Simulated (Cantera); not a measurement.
Predominance diagram of Mg at 477 °C against the partial pressures of O2 and Cl2 (log10, bar). Source: NASA polynomial tables (part measured, part estimated), evaluated in Cantera. Candidates: Mg(s), MgCl2(s), MgO(s). Only these pure phases compete in this equilibrium. Not in the tables: oxide halides.

**Question.** Which phase is stable at these pairs, and which metal-bearing vapour leads over it? (-29.8, -45.5); (-13.2, -31.5); (-23.2, -45.5); (-19.8, -14); (-19.8, -45.5); (-6.6, -28); (0, -35)

**Answer.** 
```json
[
 {"log p(O2)": "-29.8", "log p(Cl2)": "-45.5", "phase": "MgO(s)", "chief vapour": "Mg", "log p (bar)": "-25.6"},
 {"log p(O2)": "-13.2", "log p(Cl2)": "-31.5", "phase": "MgO(s)", "chief vapour": "MgCl2", "log p (bar)": "-32.7"},
 {"log p(O2)": "-23.2", "log p(Cl2)": "-45.5", "phase": "MgO(s)", "chief vapour": "Mg", "log p (bar)": "-28.9"},
 {"log p(O2)": "-19.8", "log p(Cl2)": "-14", "phase": "MgO(s)", "chief vapour": "MgCl2", "log p (bar)": "-11.9"},
 {"log p(O2)": "-19.8", "log p(Cl2)": "-45.5", "phase": "MgO(s)", "chief vapour": "Mg", "log p (bar)": "-30.6"},
 {"log p(O2)": "-6.6", "log p(Cl2)": "-28", "phase": "MgO(s)", "chief vapour": "MgCl2", "log p (bar)": "-32.5"},
 {"log p(O2)": "0", "log p(Cl2)": "-35", "phase": "MgO(s)", "chief vapour": "MgO", "log p (bar)": "-36.3"}
]
```
